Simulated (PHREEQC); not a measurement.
PHREEQC input (ion-association model, phreeqc.dat):

```
SOLUTION 1
  temp 25
  units mol/kgw
  pH 7 charge
  Cl 0.018
  Ca 0.009
  S(6) 0.0063
  Na 0.0126
  Br 0.22
  K 0.22
END
```

Output:

```
Initial solution 1.

-----------------------------Solution composition------------------------------

	Elements           Molality       Moles

	Br                2.200e-01   2.200e-01
	Ca                9.000e-03   9.000e-03
	Cl                1.800e-02   1.800e-02
	K                 2.200e-01   2.200e-01
	Na                1.260e-02   1.260e-02
	S(6)              6.300e-03   6.300e-03

----------------------------Description of solution----------------------------

                                       pH  =   6.985      Charge balance
                                       pe  =   4.000
    Specific Conductance (µS/cm,  25°C)  = 27680
                        Density (g/cm³)  =   1.01707
                               Volume (L)  =   1.01082
                        Activity of water  =   0.992
                 Ionic strength (mol/kgw)  =   2.607e-01
                       Mass of water (kg)  =   1.000e+00
                 Total alkalinity (eq/kg)  =   1.011e-17
                       Temperature (°C)  =  25.00
                  Electrical balance (eq)  =  -1.150e-11
 Percent error, 100*(Cat-|An|)/(Cat+|An|)  =  -0.00
                               Iterations  =   4
                                  Total H  = 1.110124e+02
                                  Total O  = 5.553142e+01

----------------------------Distribution of species----------------------------

                                               Log       Log       Log    mole V
   Species          Molality    Activity  Molality  Activity     Gamma  cm³/mol

   OH-             1.415e-07   9.696e-08    -6.849    -7.013    -0.164     -3.37
   H+              1.315e-07   1.035e-07    -6.881    -6.985    -0.104      0.00
   H2O             5.551e+01   9.918e-01     1.744    -0.004     0.000     18.07
Br            2.200e-01
   Br-             2.200e-01   1.476e-01    -0.658    -0.831    -0.173     24.98
Ca            9.000e-03
   Ca+2            8.529e-03   2.555e-03    -2.069    -2.593    -0.524    -17.11
   CaSO4           4.712e-04   5.004e-04    -3.327    -3.301     0.026      7.50
   CaOH+           5.511e-09   4.062e-09    -8.259    -8.391    -0.133     (0)
   CaHSO4+         4.620e-10   3.405e-10    -9.335    -9.468    -0.133     (0)
Cl            1.800e-02
   Cl-             1.800e-02   1.253e-02    -1.745    -1.902    -0.157     18.52
H(0)          1.429e-25
   H2              7.147e-26   7.589e-26   -25.146   -25.120     0.026     28.61
K             2.200e-01
   K+              2.184e-01   1.510e-01    -0.661    -0.821    -0.160      9.39
   KSO4-           1.601e-03   1.169e-03    -2.796    -2.932    -0.137     34.56
Na            1.260e-02
   Na+             1.253e-02   9.220e-03    -1.902    -2.035    -0.133     -0.86
   NaSO4-          6.971e-05   5.089e-05    -4.157    -4.293    -0.137     18.16
   NaOH            8.419e-20   8.939e-20   -19.075   -19.049     0.026     (0)
O(0)          0.000e+00
   O2              0.000e+00   0.000e+00   -42.174   -42.147     0.026     30.40
S(6)          6.300e-03
   SO4-2           4.158e-03   1.101e-03    -2.381    -2.958    -0.577     16.32
   KSO4-           1.601e-03   1.169e-03    -2.796    -2.932    -0.137     34.56
   CaSO4           4.712e-04   5.004e-04    -3.327    -3.301     0.026      7.50
   NaSO4-          6.971e-05   5.089e-05    -4.157    -4.293    -0.137     18.16
   HSO4-           1.504e-08   1.109e-08    -7.823    -7.955    -0.133     40.71
   CaHSO4+         4.620e-10   3.405e-10    -9.335    -9.468    -0.133     (0)

------------------------------Saturation indices-------------------------------

  Phase               SI** log IAP   log K(298 K,   1 atm)

  Gypsum           -0.98     -5.56   -4.58  CaSO4:2H2O
  H2(g)           -22.02    -25.12   -3.10  H2
  H2O(g)           -1.51     -0.00    1.50  H2O
  Halite           -5.51     -3.94    1.57  NaCl
  O2(g)           -39.26    -42.15   -2.89  O2
  Sylvite          -3.62     -2.72    0.90  KCl

**For a gas, SI = log10(fugacity). Fugacity = pressure * phi / 1 atm.
  For ideal gases, phi = 1.
```

This is a speciation only: nothing precipitates in the calculation. Species that the database lacks are ignored. Rows of some solids may be left out of the saturation table. The pe isn't typed and stays at its default of 4, so the indices of metals, sulfur and redox gases mean little.
